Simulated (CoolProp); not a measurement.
A single-stage vapour-compression cycle with isopentane: evaporating at 275.15 K (dew point), condensing at 342.15 K (bubble point), superheat 5 K, subcooling 8 K, compressor efficiency 0.75, no pressure losses. Each further row changes one setting.

Model: reference Helmholtz-energy equation of state, Lemmon 2006, in CoolProp. It is a short technical equation, of lower accuracy than the large ones.

```json
[
 {"case": "as stated", "cooling COP": "2.39", "pressure ratio": "9.23", "discharge temperature (K)": "343.9", "refrigerating effect (kJ/kg)": "234", "volumetric capacity (kJ/m³)": "278"},
 {"case": "evaporating temperature 280.15 K", "cooling COP": "___", "pressure ratio": "7.49", "discharge temperature (K)": "___", "refrigerating effect (kJ/kg)": "___", "volumetric capacity (kJ/m³)": "___"},
 {"case": "condensing temperature 337.15 K", "cooling COP": "2.67", "pressure ratio": "___", "discharge temperature (K)": "___", "refrigerating effect (kJ/kg)": "246", "volumetric capacity (kJ/m³)": "293"},
 {"case": "subcooling 13 K", "cooling COP": "___", "pressure ratio": "9.23", "discharge temperature (K)": "343.9", "refrigerating effect (kJ/kg)": "246", "volumetric capacity (kJ/m³)": "293"},
 {"case": "superheat 15 K", "cooling COP": "2.44", "pressure ratio": "9.23", "discharge temperature (K)": "354.1", "refrigerating effect (kJ/kg)": "___", "volumetric capacity (kJ/m³)": "286"},
 {"case": "compressor efficiency 0.65", "cooling COP": "2.07", "pressure ratio": "9.23", "discharge temperature (K)": "351.4", "refrigerating effect (kJ/kg)": "234", "volumetric capacity (kJ/m³)": "278"}
]
```

Fill in the missing entries.


- evaporating temperature 280.15 K, cooling COP: 2.70
- evaporating temperature 280.15 K, discharge temperature (K): 343.3
- evaporating temperature 280.15 K, refrigerating effect (kJ/kg): 241
- evaporating temperature 280.15 K, volumetric capacity (kJ/m³): 348
- condensing temperature 337.15 K, pressure ratio: 8.09
- condensing temperature 337.15 K, discharge temperature (K): 339.9
- subcooling 13 K, cooling COP: 2.51
- superheat 15 K, refrigerating effect (kJ/kg): 250
